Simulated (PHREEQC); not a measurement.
Phosphoric acid bath: speciation

Consider water at 80 °C with 0.029 mol H3PO4, 2.5e-05 mol H4SiO4 and 0.0091 mol KOH per kg of water. Closed to the air; pH follows from the charge balance.

Computed with PHREEQC (ion-association model, phreeqc.dat).

Question: Give the saturation index SI = log(IAP/K) of SiO2(a) (SiO2), Quartz (SiO2), Chalcedony (SiO2), before anything precipitates. Which could form?

Answer: SiO2(a) -2.27; Quartz -1.30; Chalcedony -1.59. All of them are undersaturated. (pH 2.34.)

Away from 25 °C the constants follow the database's enthalpies or fits; those with neither stay at their 25 °C values.
